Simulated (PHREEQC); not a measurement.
Predominance of Ag at 25 °C: total Ag 5e-06 mol/kgw, S(6) 0.00012, in an inert sodium salt; pH is set by adding NaOH or an inert acid, and the ionic strength runs from 0.0014 to 0.14 mol/kgw over the map. No CO2 enters from the air. The second axis is pe, inside the stability field of water, with full redox equilibrium. Only these solids could form: Ag2O, Ag2SO4, Acanthite, AgMetal.  Each point names the form that holds most of the Ag.

Computed with PHREEQC (ion-association model, wateq4f.dat).

Task: Which form predominates at each of these points? (1) pH 5, pe 2 (Eh 0.12 V); (2) pH 6, pe 10 (Eh 0.59 V); (3) pH 4, pe -2 (Eh -0.12 V); (4) pH 12, pe -7 (Eh -0.41 V); (5) pH 3, pe 0 (Eh 0.00 V).

Result: (1) AgMetal (solid); (2) Ag+; (3) Acanthite (solid); (4) AgMetal (solid); (5) Acanthite (solid).

Phases and species missing from the database can't appear, and slow reactions may keep a real system off this map.
